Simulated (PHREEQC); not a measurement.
0.021 g of hydrous ferric oxide (600 m²/g; 0.2 weak and 0.005 strong sites per Fe, Dzombak-Morel constants, diffuse double layer) in 1 kg of water with 0.005 mol/kgw of an inert sodium salt and 0.084 mmol/kgw SrCl2, 0.015 mmol/kgw CdCl2 and 0.0013 mmol/kgw MgCl2, at 25 °C; the pH is set by adding NaOH or the inert anion's acid. Oxygen alone is held at its pressure in air (log pO2 = -0.68). No CO2 enters from the air. No solid was allowed to form.

The numbers come from PHREEQC with the ion-association model, wateq4f.dat.

Task: Predict surface charge σ (C/m²), surface potential ψ (mV) at pH = 3, 4.33, 5, 7, 10.33.

Result: 
```tsv
pH	surface charge σ (C/m²)	surface potential ψ (mV)
3	0.304	214
4.33	0.150	182
5	0.092	158
7	0.014	65
10.33	-0.007	-38
```

Along this series the solution becomes supersaturated in solids that the run did not let form, among them Cd(OH)2. The oxide is taken as insoluble; below pH 4 it would dissolve.
